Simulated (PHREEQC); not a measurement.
PHREEQC input (ion-association model, phreeqc.dat):

```
SOLUTION 1
  temp 25
  units mol/kgw
  pH 7 charge
  F 0.1014
  N(-3) 0.095
END
```

Output (species under 1e-12 mol/kgw left out):

```
Initial solution 1.

-----------------------------Solution composition------------------------------

	Elements           Molality       Moles

	F                 1.014e-01   1.014e-01
	N(-3)             9.500e-02   9.500e-02

----------------------------Description of solution----------------------------

                                       pH  =   4.351      Charge balance
                                       pe  =   4.000
    Specific Conductance (µS/cm,  25°C)  = 10208
                        Density (g/cm³)  =   0.99896
                               Volume (L)  =   1.00469
                        Activity of water  =   0.997
                 Ionic strength (mol/kgw)  =   9.505e-02
                       Mass of water (kg)  =   1.000e+00
                 Total alkalinity (eq/kg)  =  -6.400e-03
                       Temperature (°C)  =  25.00
                  Electrical balance (eq)  =  -2.423e-15
 Percent error, 100*(Cat-|An|)/(Cat+|An|)  =  -0.00
                               Iterations  =   7
                                  Total H  = 1.113988e+02
                                  Total O  = 5.550622e+01

----------------------------Distribution of species----------------------------

                                               Log       Log       Log    mole V
   Species          Molality    Activity  Molality  Activity     Gamma  cm³/mol

   H+              5.388e-05   4.458e-05    -4.269    -4.351    -0.082      0.00
   OH-             2.956e-10   2.263e-10    -9.529    -9.645    -0.116     -3.74
   H2O             5.551e+01   9.967e-01     1.744    -0.001     0.000     18.07
F             1.014e-01
   F-              9.338e-02   7.148e-02    -1.030    -1.146    -0.116     -1.05
   HF              4.675e-03   4.779e-03    -2.330    -2.321     0.010     12.50
   HF2-            1.672e-03   1.311e-03    -2.777    -2.883    -0.106     22.32
N(-3)         9.500e-02
   NH4+            9.500e-02   7.116e-02    -1.022    -1.148    -0.125     18.17
   NH3             8.900e-07   9.097e-07    -6.051    -6.041     0.010     24.42

------------------------------Saturation indices-------------------------------

  Phase               SI** log IAP   log K(298 K,   1 atm)

  H2(g)           -16.75    -19.85   -3.10  H2
  H2O(g)           -1.50     -0.00    1.50  H2O
  NH3(g)           -7.84     -6.04    1.80  NH3
  O2(g)           -49.79    -52.68   -2.89  O2

**For a gas, SI = log10(fugacity). Fugacity = pressure * phi / 1 atm.
  For ideal gases, phi = 1.
```

No solid was allowed to form. Rows of some solids may be left out of the saturation table. The pe isn't typed and stays at its default of 4, so the indices of metals, sulfur and redox gases mean little.
